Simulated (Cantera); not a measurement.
Source: NASA polynomial tables (part measured, part estimated), evaluated in Cantera. Values are per mole of reaction as written; species without (g) are pure solids or liquids, kept so even where they would boil at 1 bar.

Problem. Between 300 and 550 K, where is each reaction favourable under standard conditions?
- 0.6667 Ti + Cl2(g) ⇌ 0.6667 TiCl3
- 0.5 Ti + Cl2(g) ⇌ 0.5 TiCl4
- 2 Li + Cl2(g) ⇌ 2 LiCl

Solution. 
- 0.6667 Ti + Cl2(g) ⇌ 0.6667 TiCl3: ΔG° is -436 kJ at 300 K and -400 kJ at 550 K; it stays negative (K > 1). ΔH° is -478 kJ and ΔS° -142 J/K at 550 K.
- 0.5 Ti + Cl2(g) ⇌ 0.5 TiCl4: ΔG° is -368 kJ at 300 K and -342 kJ at 550 K; it stays negative (K > 1). ΔH° is -396 kJ and ΔS° -97 J/K at 550 K.
- 2 Li + Cl2(g) ⇌ 2 LiCl: ΔG° is -768 kJ at 300 K and -727 kJ at 550 K; it stays negative (K > 1). ΔH° is -820 kJ and ΔS° -169 J/K at 550 K.
